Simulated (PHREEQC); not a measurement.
PHREEQC input (ion-association model, phreeqc.dat):

```
SOLUTION 1
  temp 25
  units mmol/kgw
  pH 7 charge
  F 5.034
  Na 0.034
  S(6) 0.32
END
```

Output (species under 1e-12 mol/kgw left out):

```
Initial solution 1.

-----------------------------Solution composition------------------------------

	Elements           Molality       Moles

	F                 5.034e-03   5.034e-03
	Na                3.400e-05   3.400e-05
	S(6)              3.200e-04   3.200e-04

----------------------------Description of solution----------------------------

                                       pH  =   2.731      Charge balance
                                       pe  =   4.000
    Specific Conductance (µS/cm,  25°C)  = 776
                        Density (g/cm³)  =   0.99713
                               Volume (L)  =   1.00302
                        Activity of water  =   1.000
                 Ionic strength (mol/kgw)  =   2.264e-03
                       Mass of water (kg)  =   1.000e+00
                 Total alkalinity (eq/kg)  =  -5.640e-03
                       Temperature (°C)  =  25.00
                  Electrical balance (eq)  =  -2.108e-15
 Percent error, 100*(Cat-|An|)/(Cat+|An|)  =  -0.00
                               Iterations  =   7
                                  Total H  = 1.110181e+02
                                  Total O  = 5.550750e+01

----------------------------Distribution of species----------------------------

                                               Log       Log       Log    mole V
   Species          Molality    Activity  Molality  Activity     Gamma  cm³/mol

   H+              1.953e-03   1.860e-03    -2.709    -2.731    -0.021      0.00
   OH-             5.738e-12   5.442e-12   -11.241   -11.264    -0.023     -4.09
   H2O             5.551e+01   9.999e-01     1.744    -0.000     0.000     18.07
F             5.034e-03
   HF              3.625e-03   3.627e-03    -2.441    -2.440     0.000     12.50
   F-              1.371e-03   1.300e-03    -2.863    -2.886    -0.023     -1.30
   HF2-            1.907e-05   1.809e-05    -4.720    -4.742    -0.023     22.08
   NaF             2.409e-08   2.410e-08    -7.618    -7.618     0.000      7.26
Na            3.400e-05
   Na+             3.394e-05   3.221e-05    -4.469    -4.492    -0.023     -1.45
   NaSO4-          3.827e-08   3.635e-08    -7.417    -7.440    -0.022     13.87
   NaF             2.409e-08   2.410e-08    -7.618    -7.618     0.000      7.26
S(6)          3.200e-04
   SO4-2           2.771e-04   2.251e-04    -3.557    -3.648    -0.090     14.57
   HSO4-           4.290e-05   4.071e-05    -4.367    -4.390    -0.023     40.29
   NaSO4-          3.827e-08   3.635e-08    -7.417    -7.440    -0.022     13.87

------------------------------Saturation indices-------------------------------

  Phase               SI** log IAP   log K(298 K,   1 atm)

  H2(g)           -13.51    -16.61   -3.10  H2
  H2O(g)           -1.50     -0.00    1.50  H2O
  O2(g)           -56.27    -59.16   -2.89  O2

**For a gas, SI = log10(fugacity). Fugacity = pressure * phi / 1 atm.
  For ideal gases, phi = 1.
```

This is a speciation only: nothing precipitates in the calculation. Complexes and solids missing from the database can't appear. Rows of some solids may be left out of the saturation table. The pe isn't typed and stays at its default of 4, so the indices of metals, sulfur and redox gases mean little.
